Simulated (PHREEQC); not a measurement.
Solution (30 °C): 0.075 mol/kgw NiCl2, 0.68 mol/kgw NaCl and 0.0013 mol/kgw FeSO4. Closed to the air; pH follows from the charge balance.

Model: ion-association model, wateq4f.dat, run in PHREEQC.

**Question.** Give the saturation index SI = log(IAP/K) of Ni(OH)2 (Ni(OH)2), Melanterite (FeSO4:7H2O), Morenosite (NiSO4:7H2O), Mirabilite (Na2SO4:10H2O), Halite (NaCl), before anything precipitates. Which could form?

**Answer.** Ni(OH)2 -1.48; Melanterite -5.53; Morenosite -3.63; Mirabilite -3.83; Halite -2.24. All of them are undersaturated. (pH 5.81.)

Ionic strength above about 0.7 mol/kgw puts this run outside the model's range.
